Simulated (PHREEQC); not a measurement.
**Reverse-osmosis reject: speciation**

Model water analysis in mg/kgw, 22 °C, pH 6.9:

```tsv
constituent	mg/kgw
Na	1550
K	35
Ca	214
Mg	56.4
Cl	2630
S(6) as SO4	270
Alkalinity as HCO3	0.286
Br	3.49
Ba	1.94
```

Cl is adjusted to close the charge balance.
Valence states are taken as typed.

Model: Pitzer model, pitzer.dat, run in PHREEQC.

- ionic strength = 0.0941 mol/kgw
- specific conductance = 8200 µS/cm
- density = 1.001 g/cm³
- osmotic coefficient = 0.919

```csv
species,molality,activity,log γ
Cl-,0.0780,0.0603,-0.112
Na+,0.0674,0.0534,-0.101
Ca+2,0.00534,0.00196,-0.436
SO4-2,0.00281,0.000817,-0.537
Mg+2,0.00232,0.000892,-0.415
K+,0.000895,0.000699,-0.108
Br-,4.37e-5,3.39e-5,-0.109
Ba+2,1.41e-5,5.07e-6,-0.445
HCO3-,4.75e-6,4.15e-6,-0.059
```

Precipitation was switched off in this run. Examples of supersaturated solids here: Barite. Others may be too. Complexes and solids missing from the database can't appear.
